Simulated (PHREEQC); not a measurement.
# Brine

Solution (25 °C): 2.4 mol NaBr, 1 mol Na2SO4 and 0.38 mol NaCl per kg of water. Closed to the air; pH follows from the charge balance.

Model: Pitzer model, pitzer.dat, run in PHREEQC.

Give the saturation index SI = log(IAP/K) of Halite (NaCl), Mirabilite (Na2SO4:10H2O), Thenardite (Na2SO4), before anything precipitates. Which could form?

Halite -1.59; Mirabilite -0.14; Thenardite -0.39. All of them are undersaturated.
